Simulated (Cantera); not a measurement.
Cantera run:

```python
import numpy as np
import cantera as ct

gas_names = [...]  # 91 gases of nasa_gas.yaml made of C, Cl, H
cond_names = """
    C(gr) C6H6(L) C7H8(L) C8H18(L),n-octa
""".split()


# ... load() reads the species with a 1 bar reference pressure and builds the phases ...
atoms = {
    'CCl4': {'C': 1, 'CL': 4},
    'H2': {'H': 2},
}
top_T = {'C(gr)': 4500}  # K; cautious upper limits of use, not melting points


# ... equilibrate(T, P, feed) seeds the gas with the atoms and calls Mixture.equilibrate('TP', solver="vcs", rtol=1e-11, max_steps=5000) ...
results = []
feed = {'CCl4': 1, 'H2': 0.42}  # mol
P = 133.322  # Pa
for T in [623, 773, 923, 1073, 1223, 1373, 1523, 1673, 1823, 1973, 2123, 2273]:
    mix = equilibrate(T, P, feed)
    results.append((T, P, feed, dict(zip(mix.species_names, mix.species_moles))))
    x = sorted(zip(gas.X, gas.species_names), reverse=True)
    print(f"T = {T:g} K  P = {P:g} Pa  gas = {mix.phase_moles(0):.4g} mol")
    print("   x: " + "  ".join(f"{s} {v:.3e}" for v, s in x if v > 1e-06))
    print("   condensed (mol): " + ("  ".join(f"{mix.phase(i).name} {mix.phase_moles(i):.4g}"
          for i in range(1, mix.n_phases) if mix.phase_moles(i) > 1e-12) or "none"))
```

It prints:

```
T = 623 K  P = 133.322 Pa  gas = 2.413 mol
   x: CL2 6.489e-01  HCL 3.481e-01  CCL4 2.951e-03  CL 1.070e-06
   condensed (mol): C(gr) 0.9929
T = 773 K  P = 133.322 Pa  gas = 2.42 mol
   x: CL2 6.527e-01  HCL 3.471e-01  CL 1.082e-04  CCL4 9.474e-05
   condensed (mol): C(gr) 0.9998
T = 923 K  P = 133.322 Pa  gas = 2.423 mol
   x: CL2 6.508e-01  HCL 3.467e-01  CL 2.469e-03  CCL4 9.506e-06
   condensed (mol): C(gr) 1
T = 1073 K  P = 133.322 Pa  gas = 2.449 mol
   x: CL2 6.335e-01  HCL 3.430e-01  CL 2.344e-02  CCL4 1.766e-06
   condensed (mol): C(gr) 1
T = 1223 K  P = 133.322 Pa  gas = 2.577 mol
   x: CL2 5.523e-01  HCL 3.260e-01  CL 1.218e-01
   condensed (mol): C(gr) 1
T = 1373 K  P = 133.322 Pa  gas = 2.971 mol
   x: CL 3.707e-01  CL2 3.465e-01  HCL 2.828e-01
   condensed (mol): C(gr) 1
T = 1523 K  P = 133.322 Pa  gas = 3.572 mol
   x: CL 6.450e-01  HCL 2.352e-01  CL2 1.198e-01  C2CL2 1.430e-06
   condensed (mol): C(gr) 1
T = 1673 K  P = 133.322 Pa  gas = 3.893 mol
   x: CL 7.566e-01  HCL 2.158e-01  CL2 2.760e-02  H 2.167e-06  C2CL2 1.489e-06
   condensed (mol): C(gr) 1
T = 1823 K  P = 133.322 Pa  gas = 3.974 mol
   x: CL 7.820e-01  HCL 2.113e-01  CL2 6.597e-03  H 2.903e-05  H2 5.984e-06  C2CL2 1.252e-06
   condensed (mol): C(gr) 1
T = 1973 K  P = 133.322 Pa  gas = 3.994 mol
   x: CL 7.879e-01  HCL 2.099e-01  CL2 1.874e-03  H 2.720e-04  H2 5.416e-05  C2CL2 1.031e-06
   condensed (mol): C(gr) 1
T = 2123 K  P = 133.322 Pa  gas = 4.006 mol
   x: CL 7.901e-01  HCL 2.071e-01  H 1.857e-03  CL2 6.297e-04  H2 3.573e-04  C2HCL 1.912e-06
   condensed (mol): C(gr) 1
T = 2273 K  P = 133.322 Pa  gas = 4.044 mol
   x: CL 7.937e-01  HCL 1.950e-01  H 9.389e-03  H2 1.666e-03  CL2 2.449e-04  C3 7.570e-06  C2H2,acetylene 6.279e-06  C2HCL 5.620e-06  C 4.024e-06  C2H 1.492e-06
   condensed (mol): C(gr) 0.9998
```

Equilibrium computed with Cantera from the NASA thermochemical tables; the gas is ideal and each condensed phase is pure. Gases not in the tables: chlorinated aromatics.
